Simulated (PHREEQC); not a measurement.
Part of a PHREEQC output (ion-association model, phreeqc.dat) (species under 1e-09 mol/kgw left out):

```
Initial solution 1.

-----------------------------Solution composition------------------------------

	Elements           Molality       Moles

	F                 1.200e-01   1.200e-01
	K                 7.400e-02   7.400e-02

----------------------------Description of solution----------------------------

                                       pH  =   3.256      Charge balance
                                       pe  =   4.000
    Specific Conductance (µS/cm,  20°C)  = 7060
                        Density (g/cm³)  =   1.00666
                               Volume (L)  =   0.99857
                        Activity of water  =   0.997
                 Ionic strength (mol/kgw)  =   7.466e-02
                       Mass of water (kg)  =   1.000e+00
                 Total alkalinity (eq/kg)  =  -4.600e-02
                       Temperature (°C)  =  20.00
                           Pressure (atm)  = 100.00
                  Electrical balance (eq)  =  -1.753e-10
 Percent error, 100*(Cat-|An|)/(Cat+|An|)  =  -0.00
                               Iterations  =   7
                                  Total H  = 1.110584e+02
                                  Total O  = 5.550622e+01

----------------------------Distribution of species----------------------------

                                               Log       Log       Log    mole V
   Species          Molality    Activity  Molality  Activity     Gamma  cm³/mol

   H+              6.612e-04   5.548e-04    -3.180    -3.256    -0.076      0.00
   H2O             5.551e+01   9.968e-01     1.744    -0.001     0.000     17.97
F             1.200e-01
   F-              6.610e-02   5.194e-02    -1.180    -1.285    -0.105     -0.89
   HF              3.678e-02   3.742e-02    -1.434    -1.427     0.007     12.47
   HF2-            8.558e-03   6.849e-03    -2.068    -2.164    -0.097     22.07
K             7.400e-02
   K+              7.400e-02   5.829e-02    -1.131    -1.234    -0.104      9.37

------------------------------Saturation indices-------------------------------

  Phase               SI** log IAP   log K(293 K, 100 atm)

  H2(g)           -14.55    -17.69   -3.14  H2
  H2O(g)           -1.60     -0.00    1.60  H2O
  O2(g)           -55.83    -58.73   -2.91  O2

**For a gas, SI = log10(fugacity). Fugacity = pressure * phi / 1 atm.
  For ideal gases, phi = 1.
```

Question: What share of the F does its main species hold, and what mean charge does dissolved F carry?

Answer: F- holds 55 % of the F; over all its species the charge per F is -0.62.

No solid was allowed to form. Under pressure, the constants of complexes without a molar volume in the database are unreliable. Rows of some solids may be left out of the saturation table. The pe isn't typed and stays at its default of 4, so the indices of metals, sulfur and redox gases mean little. The printed conductance leaves out ions that have no diffusion coefficient in the database. Solids without a molar volume get a wrong pressure term in the table.
